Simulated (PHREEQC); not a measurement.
PHREEQC input (ion-association model, wateq4f.dat):

```
SOLUTION 1
  temp 80
  units mol/kgw
  pH 7 charge
  S(6) 0.248
  Mg 0.22
END
```

Output (species under 1e-08 mol/kgw left out):

```
Initial solution 1.

-----------------------------Solution composition------------------------------

	Elements           Molality       Moles

	Mg                2.200e-01   2.200e-01
	S(6)              2.480e-01   2.480e-01

----------------------------Description of solution----------------------------

                                       pH  =   2.141      Charge balance
                                       pe  =   4.000
                        Activity of water  =   0.994
                 Ionic strength (mol/kgw)  =   2.561e-01
                       Mass of water (kg)  =   1.000e+00
                 Total alkalinity (eq/kg)  =  -5.600e-02
                       Temperature (°C)  =  80.00
                  Electrical balance (eq)  =  -3.062e-12
 Percent error, 100*(Cat-|An|)/(Cat+|An|)  =  -0.00
                               Iterations  =  16
                                  Total H  = 1.110684e+02
                                  Total O  = 5.649822e+01

----------------------------Distribution of species----------------------------

                                               Log       Log       Log    mole V
   Species          Molality    Activity  Molality  Activity     Gamma  cm³/mol

   H+              9.399e-03   7.233e-03    -2.027    -2.141    -0.114      0.00
   H2O             5.551e+01   9.945e-01     1.744    -0.002     0.000     18.54
Mg            2.200e-01
   MgSO4           1.537e-01   1.630e-01    -0.813    -0.788     0.026     (0)
   Mg+2            6.632e-02   1.894e-02    -1.178    -1.723    -0.544     (0)
S(6)          2.480e-01
   MgSO4           1.537e-01   1.630e-01    -0.813    -0.788     0.026     (0)
   SO4-2           4.772e-02   1.110e-02    -1.321    -1.955    -0.633     (0)
   HSO4-           4.660e-02   3.200e-02    -1.332    -1.495    -0.163     (0)

------------------------------Saturation indices-------------------------------

  Phase               SI** log IAP   log K(353 K,   1 atm)

  Brucite         -11.19      2.55   13.75  Mg(OH)2
  Epsomite         -1.88     -3.69   -1.82  MgSO4:7H2O
  H2(g)           -12.28    -15.63   -3.35  H2
  H2O(g)           -0.31     -0.00    0.31  H2O
  O2(g)           -43.03    -46.13   -3.11  O2

**For a gas, SI = log10(fugacity). Fugacity = pressure * phi / 1 atm.
  For ideal gases, phi = 1.
```

No solid was allowed to form. Complexes and solids missing from the database can't appear. At this temperature some constants are extrapolated from 25 °C, and those without enthalpy data are left unchanged. Rows of some solids may be left out of the saturation table. The pe isn't typed and stays at its default of 4, so the indices of metals, sulfur and redox gases mean little. Solids whose constants lack an enthalpy keep their 25 °C log K in the table.
